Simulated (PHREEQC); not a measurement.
Synthetic water in mg/kgw, 45 °C, pH 5.77, pe 9:

```json
[
 {"constituent": "Na", "mg/kgw": "0.0202"},
 {"constituent": "K", "mg/kgw": "0.013"},
 {"constituent": "Ca", "mg/kgw": "0.053"},
 {"constituent": "Mg", "mg/kgw": "0.0237"},
 {"constituent": "Cl", "mg/kgw": "0.0513"},
 {"constituent": "S(6) as SO4", "mg/kgw": "0.112"},
 {"constituent": "Alkalinity as HCO3", "mg/kgw": "0.124"},
 {"constituent": "O(0) (dissolved oxygen)", "mg/kgw": "0.000648"},
 {"constituent": "Si as SiO2", "mg/kgw": "0.000708"},
 {"constituent": "Ni", "mg/kgw": "0.000226"},
 {"constituent": "Li", "mg/kgw": "0.000613"},
 {"constituent": "N(5) as NO3", "mg/kgw": "0.000251"}
]
```

Valence states are taken as typed.

All values are PHREEQC results (ion-association model, wateq4f.dat), not measurements.

**Question.** Give the saturation index SI = log(IAP/K) of SiO2(a) (SiO2), Chalcedony (SiO2), before anything precipitates. Which could form?

**Answer.** SiO2(a) -5.37; Chalcedony -4.60. All of them are undersaturated. (pH 5.77.)

Constants without temperature data keep their 25 °C values here.
